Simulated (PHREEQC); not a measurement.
Part of a PHREEQC output (ion-association model, wateq4f.dat) (species under 1e-09 mol/kgw left out):

```
Initial solution 1.

-----------------------------Solution composition------------------------------

	Elements           Molality       Moles

	Cl                3.400e-03   3.400e-03
	Cu(2)             1.700e-03   1.700e-03
	Na                9.200e-02   9.200e-02
	S(6)              4.840e-02   4.840e-02

----------------------------Description of solution----------------------------

                                       pH  =   2.975      Charge balance
                                       pe  =   4.000
                        Activity of water  =   0.998
                 Ionic strength (mol/kgw)  =   1.274e-01
                       Mass of water (kg)  =   1.000e+00
                 Total alkalinity (eq/kg)  =  -4.800e-03
                       Temperature (°C)  =  55.00
                  Electrical balance (eq)  =   1.606e-11
 Percent error, 100*(Cat-|An|)/(Cat+|An|)  =   0.00
                               Iterations  =   7
                                  Total H  = 1.110172e+02
                                  Total O  = 5.569982e+01

----------------------------Distribution of species----------------------------

                                               Log       Log       Log    mole V
   Species          Molality    Activity  Molality  Activity     Gamma  cm³/mol

   H+              1.313e-03   1.060e-03    -2.882    -2.975    -0.093      0.00
   H2O             5.551e+01   9.976e-01     1.744    -0.001     0.000     18.28
Cl            3.400e-03
   Cl-             3.390e-03   2.489e-03    -2.470    -2.604    -0.134     (0)
   CuCl+           1.009e-05   7.470e-06    -4.996    -5.127    -0.131     (0)
   CuCl2           1.302e-08   1.341e-08    -7.885    -7.873     0.013     (0)
Cu(2)         1.700e-03
   CuSO4           8.629e-04   8.886e-04    -3.064    -3.051     0.013     (0)
   Cu+2            8.270e-04   2.935e-04    -3.083    -3.532    -0.450     (0)
   CuCl+           1.009e-05   7.470e-06    -4.996    -5.127    -0.131     (0)
   CuCl2           1.302e-08   1.341e-08    -7.885    -7.873     0.013     (0)
   CuOH+           3.732e-09   2.763e-09    -8.428    -8.559    -0.131     (0)
Na            9.200e-02
   Na+             8.578e-02   6.491e-02    -1.067    -1.188    -0.121     (0)
   NaSO4-          6.223e-03   4.750e-03    -2.206    -2.323    -0.117     (0)
S(6)          4.840e-02
   SO4-2           3.783e-02   1.228e-02    -1.422    -1.911    -0.489     (0)
   NaSO4-          6.223e-03   4.750e-03    -2.206    -2.323    -0.117     (0)
   HSO4-           3.487e-03   2.611e-03    -2.458    -2.583    -0.126     (0)
   CuSO4           8.629e-04   8.886e-04    -3.064    -3.051     0.013     (0)

------------------------------Saturation indices-------------------------------

  Phase               SI** log IAP   log K(328 K,   1 atm)

  Antlerite        -8.90     -0.61    8.29  Cu3(OH)4SO4
  Atacamite        -6.84     -0.75    6.09  Cu2(OH)3Cl
  Brochantite     -13.54      1.80   15.34  Cu4(OH)6SO4
  Chalcanthite     -2.90     -5.45   -2.54  CuSO4:5H2O
  Cu(OH)2          -5.20      2.42    7.62  Cu(OH)2
  CuOCuSO4        -12.17     -3.03    9.15  CuO:CuSO4
  CuSO4            -7.24     -5.44    1.79  CuSO4
  H2(g)           -13.95    -17.22   -3.27  H2
  H2O(g)           -0.81     -0.00    0.80  H2O
  Halite           -5.44     -3.79    1.64  NaCl
  Langite         -12.33      1.80   14.14  Cu4(OH)6SO4:H2O
  Melanothallite  -11.64     -8.74    2.90  CuCl2
  Mirabilite       -4.45     -4.30    0.16  Na2SO4:10H2O
  O2(g)           -46.10    -49.15   -3.05  O2
  Tenorite         -4.18      2.42    6.60  CuO
  Thenardite       -4.07     -4.29   -0.22  Na2SO4

**For a gas, SI = log10(fugacity). Fugacity = pressure * phi / 1 atm.
  For ideal gases, phi = 1.
```

Question: What share of the Cu does its main species hold, and what mean charge does dissolved Cu carry?

Answer: CuSO4 holds 51 % of the Cu; over all its species the charge per Cu is 0.98.

This is a speciation only: nothing precipitates in the calculation. Away from 25 °C the constants follow the database's enthalpies or fits; those with neither stay at their 25 °C values. Rows of some solids may be left out of the saturation table. The pe isn't typed and stays at its default of 4, so the indices of metals, sulfur and redox gases mean little. Solids whose constants lack an enthalpy keep their 25 °C log K in the table.
